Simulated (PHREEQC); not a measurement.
Part of a PHREEQC output (ion-association model, wateq4f.dat) (species under 1e-09 mol/kgw left out):

```
Initial solution 1.

-----------------------------Solution composition------------------------------

	Elements           Molality       Moles

	Cl                5.100e-02   5.100e-02
	Cs                5.000e-05   5.000e-05
	F                 2.765e-02   2.765e-02
	N(-3)             5.200e-03   5.200e-03
	Si                2.600e-03   2.600e-03

----------------------------Description of solution----------------------------

                                       pH  =   1.363      Charge balance
                                       pe  =   4.000
                        Activity of water  =   0.998
                 Ionic strength (mol/kgw)  =   5.901e-02
                       Mass of water (kg)  =   1.000e+00
                 Total alkalinity (eq/kg)  =  -7.340e-02
                       Temperature (°C)  =  25.00
                  Electrical balance (eq)  =  -8.776e-15
 Percent error, 100*(Cat-|An|)/(Cat+|An|)  =  -0.00
                               Iterations  =   9
                                  Total H  = 1.110963e+02
                                  Total O  = 5.550625e+01

----------------------------Distribution of species----------------------------

                                               Log       Log       Log    mole V
   Species          Molality    Activity  Molality  Activity     Gamma  cm³/mol

   H+              5.116e-02   4.334e-02    -1.291    -1.363    -0.072      0.00
   H2O             5.551e+01   9.979e-01     1.744    -0.001     0.000     18.07
Cl            5.100e-02
   Cl-             5.100e-02   4.089e-02    -1.292    -1.388    -0.096     (0)
Cs            5.000e-05
   Cs+             5.000e-05   4.058e-05    -4.301    -4.392    -0.091     (0)
F             2.765e-02
   HF              1.120e-02   1.135e-02    -1.951    -1.945     0.006     (0)
   SiF6-2          2.593e-03   1.147e-03    -2.586    -2.941    -0.354     (0)
   H2F2            3.311e-04   3.356e-04    -3.480    -3.474     0.006     (0)
   F-              2.182e-04   1.746e-04    -3.661    -3.758    -0.097     (0)
   HF2-            9.502e-06   7.603e-06    -5.022    -5.119    -0.097     (0)
N(-3)         5.200e-03
   NH4+            5.200e-03   4.220e-03    -2.284    -2.375    -0.091     (0)
Si            2.600e-03
   SiF6-2          2.593e-03   1.147e-03    -2.586    -2.941    -0.354     (0)
   H4SiO4          7.417e-06   7.518e-06    -5.130    -5.124     0.006     (0)

------------------------------Saturation indices-------------------------------

  Phase               SI** log IAP   log K(298 K,   1 atm)

  Chalcedony       -1.57     -5.12   -3.55  SiO2
  Cristobalite     -1.54     -5.12   -3.59  SiO2
  H2(g)           -10.73    -13.88   -3.15  H2
  H2O(g)           -1.51     -0.00    1.51  H2O
  NH3(g)          -12.03    -10.26    1.77  NH3
  O2(g)           -61.74    -64.63   -2.89  O2
  Quartz           -1.14     -5.12   -3.98  SiO2
  Silicagel        -2.10     -5.12   -3.02  SiO2
  SiO2(a)          -2.41     -5.12   -2.71  SiO2

**For a gas, SI = log10(fugacity). Fugacity = pressure * phi / 1 atm.
  For ideal gases, phi = 1.
```

### Question
What share of the F does its main species hold, and what mean charge does dissolved F carry?

### Answer
SiF6-2 holds 56 % of the F; over all its species the charge per F is -0.20.

No solid was allowed to form. SiF6-2 is the database's only silicon fluoride. Rows of some solids may be left out of the saturation table. The pe isn't typed and stays at its default of 4, so the indices of metals, sulfur and redox gases mean little.
